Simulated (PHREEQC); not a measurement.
Part of a PHREEQC output (ion-association model, wateq4f.dat) (species under 1e-09 mol/kgw left out):

```
Initial solution 1.

-----------------------------Solution composition------------------------------

	Elements           Molality       Moles

	K                 8.400e-01   8.400e-01
	Na                7.300e-03   7.300e-03
	P                 2.800e-01   2.800e-01

----------------------------Description of solution----------------------------

                                       pH  =  12.086      Charge balance
                                       pe  =   4.000
                        Activity of water  =   0.980
                 Ionic strength (mol/kgw)  =   1.598e+00
                       Mass of water (kg)  =   1.000e+00
                 Total alkalinity (eq/kg)  =   5.673e-01
                       Temperature (°C)  =  35.00
                  Electrical balance (eq)  =  -2.796e-13
 Percent error, 100*(Cat-|An|)/(Cat+|An|)  =  -0.00
                               Iterations  =  12
                                  Total H  = 1.110958e+02
                                  Total O  = 5.667153e+01

----------------------------Distribution of species----------------------------

                                               Log       Log       Log    mole V
   Species          Molality    Activity  Molality  Activity     Gamma  cm³/mol

   OH-             4.532e-02   2.452e-02    -1.344    -1.610    -0.267     (0)
   H2O             5.551e+01   9.802e-01     1.744    -0.009     0.000     18.12
K             8.400e-01
   K+              8.335e-01   4.766e-01    -0.079    -0.322    -0.243     (0)
   KHPO4-          6.548e-03   4.115e-03    -2.184    -2.386    -0.202     (0)
Na            7.300e-03
   Na+             7.226e-03   5.406e-03    -2.141    -2.267    -0.126     (0)
   NaHPO4-         7.428e-05   4.668e-05    -4.129    -4.331    -0.202     (0)
P             2.800e-01
   PO4-3           2.420e-01   2.951e-03    -0.616    -2.530    -1.914     (0)
   HPO4-2          3.139e-02   4.429e-03    -1.503    -2.354    -0.851     (0)
   KHPO4-          6.548e-03   4.115e-03    -2.184    -2.386    -0.202     (0)
   NaHPO4-         7.428e-05   4.668e-05    -4.129    -4.331    -0.202     (0)
   H2PO4-          8.825e-08   5.546e-08    -7.054    -7.256    -0.202     (0)

------------------------------Saturation indices-------------------------------

  Phase               SI** log IAP   log K(308 K,   1 atm)

  H2(g)           -32.17    -35.36   -3.19  H2
  H2O(g)           -1.27     -0.01    1.26  H2O
  O2(g)           -15.59    -18.55   -2.96  O2

**For a gas, SI = log10(fugacity). Fugacity = pressure * phi / 1 atm.
  For ideal gases, phi = 1.
```

Problem. What share of the Na does its main species hold, and what mean charge does dissolved Na carry?

Solution. Na+ holds 99 % of the Na; over all its species the charge per Na is 0.98.

This is a speciation only: nothing precipitates in the calculation. Ionic strength above about 0.7 mol/kgw puts this run outside the model's range. H3PO4, which wateq4f.dat lacks, is added to it with the constant of phreeqc.dat. Rows of some solids may be left out of the saturation table. The pe isn't typed and stays at its default of 4, so the indices of metals, sulfur and redox gases mean little. Solids whose constants lack an enthalpy keep their 25 °C log K in the table.
